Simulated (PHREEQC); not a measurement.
Part of a PHREEQC output (ion-association model, wateq4f.dat) (species under 1e-09 mol/kgw left out):

```
Initial solution 1.

-----------------------------Solution composition------------------------------

	Elements           Molality       Moles

	Cl                7.800e-03   7.800e-03
	Cu(2)             1.700e-03   1.700e-03
	N(5)              3.400e-03   3.400e-03

----------------------------Description of solution----------------------------

                                       pH  =   2.151      Charge balance
                                       pe  =   4.000
                        Activity of water  =   1.000
                 Ionic strength (mol/kgw)  =   1.285e-02
                       Mass of water (kg)  =   1.000e+00
                 Total alkalinity (eq/kg)  =  -7.800e-03
                       Temperature (°C)  =  25.00
                  Electrical balance (eq)  =   1.790e-14
 Percent error, 100*(Cat-|An|)/(Cat+|An|)  =   0.00
                               Iterations  =   9
                                  Total H  = 1.110202e+02
                                  Total O  = 5.551642e+01

----------------------------Distribution of species----------------------------

                                               Log       Log       Log    mole V
   Species          Molality    Activity  Molality  Activity     Gamma  cm³/mol

   H+              7.800e-03   7.060e-03    -2.108    -2.151    -0.043      0.00
   H2O             5.551e+01   9.996e-01     1.744    -0.000     0.000     18.07
Cl            7.800e-03
   Cl-             7.777e-03   6.916e-03    -2.109    -2.160    -0.051     (0)
   CuCl+           2.268e-05   2.020e-05    -4.644    -4.695    -0.050     (0)
   CuCl2           7.481e-08   7.503e-08    -7.126    -7.125     0.001     (0)
Cu(2)         1.700e-03
   Cu+2            1.677e-03   1.085e-03    -2.775    -2.964    -0.189     (0)
   CuCl+           2.268e-05   2.020e-05    -4.644    -4.695    -0.050     (0)
   CuCl2           7.481e-08   7.503e-08    -7.126    -7.125     0.001     (0)
   CuOH+           1.726e-09   1.537e-09    -8.763    -8.813    -0.050     (0)
N(5)          3.400e-03
   NO3-            3.400e-03   3.016e-03    -2.469    -2.521    -0.052     (0)

------------------------------Saturation indices-------------------------------

  Phase               SI** log IAP   log K(298 K,   1 atm)

  Atacamite        -8.98     -1.64    7.34  Cu2(OH)3Cl
  Cu(OH)2          -7.30      1.34    8.64  Cu(OH)2
  Cu2(OH)3NO3     -11.24     -2.00    9.24  Cu2(OH)3NO3
  H2(g)           -12.30    -15.45   -3.15  H2
  H2O(g)           -1.51     -0.00    1.51  H2O
  Melanothallite  -11.01     -7.28    3.73  CuCl2
  O2(g)           -58.58    -61.48   -2.89  O2
  Tenorite         -6.28      1.34    7.62  CuO

**For a gas, SI = log10(fugacity). Fugacity = pressure * phi / 1 atm.
  For ideal gases, phi = 1.
```

Q: What share of the Cu does its main species hold, and what mean charge does dissolved Cu carry?

A: Cu+2 holds 99 % of the Cu; over all its species the charge per Cu is 1.99.

No solid was allowed to form. Rows of some solids may be left out of the saturation table. The pe isn't typed and stays at its default of 4, so the indices of metals, sulfur and redox gases mean little.
